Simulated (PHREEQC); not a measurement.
NaOH is added in steps, without added water, to 1 kg of water holding 7 mmol/kgw FeCl3, 4.5 mmol/kgw Fe(NO3)3 and 0.59 mmol/kgw HF, at 25 °C. Oxygen alone is held at its pressure in air (log pO2 = -0.68). The system is closed to CO2. The run lets Goethite, Halite precipitate or redissolve, and no other solid.

Base run: PHREEQC, ion-association model, wateq4f.dat. Each further column changes one thing. The table gives pH.

```csv
NaOH added (mol),base,FeCl3 from 0.007 to 0.0014 mol/kgw,0.00028 mol/kgw LiOH added,Fe(NO3)3 replaced by Ni(NO3)2 at the same molality,no solid may form
0,1.53,1.80,1.53,(withheld),2.28
0.002375,1.56,1.86,1.56,1.79,2.39
0.005938,1.61,1.98,1.61,1.88,2.59
0.008313,1.65,2.07,1.65,1.96,2.77
0.01188,1.71,2.28,1.71,2.10,3.16
0.01425,1.76,(withheld),1.76,2.23,(withheld)
0.01781,1.84,3.55,1.85,2.54,4.27
0.02019,1.91,11.22,1.91,3.02,4.64
0.02375,2.03,11.67,2.04,6.79,5.69
0.02612,2.14,(withheld),2.15,6.88,6.43
0.02969,2.37,11.98,2.40,7.22,7.00
0.03206,2.65,12.06,2.70,11.09,(withheld)
0.03562,10.65,12.16,10.83,11.62,8.09
0.038,11.38,(withheld),11.42,11.79,8.55
```

**Question.** What belongs in the gaps?

**Answer.** 
- 0, Fe(NO3)3 replaced by Ni(NO3)2 at the same molality: 1.74
- 0.01425, FeCl3 from 0.007 to 0.0014 mol/kgw: 2.50
- 0.01425, no solid may form: 3.58
- 0.02612, FeCl3 from 0.007 to 0.0014 mol/kgw: 11.82
- 0.03206, no solid may form: 7.36
- 0.038, FeCl3 from 0.007 to 0.0014 mol/kgw: 12.21

Fluoro complexes past AlF4- and FeF3 are missing from the database. The database's Ni(OH)2 is the aged solid; a fresh precipitate is more soluble. In at least one series the solution becomes supersaturated in solids that the run did not let form, among them Goethite. Solids allowed in the column 'Fe(NO3)3 replaced by Ni(NO3)2 at the same molality': Goethite, Ni(OH)2, Halite.
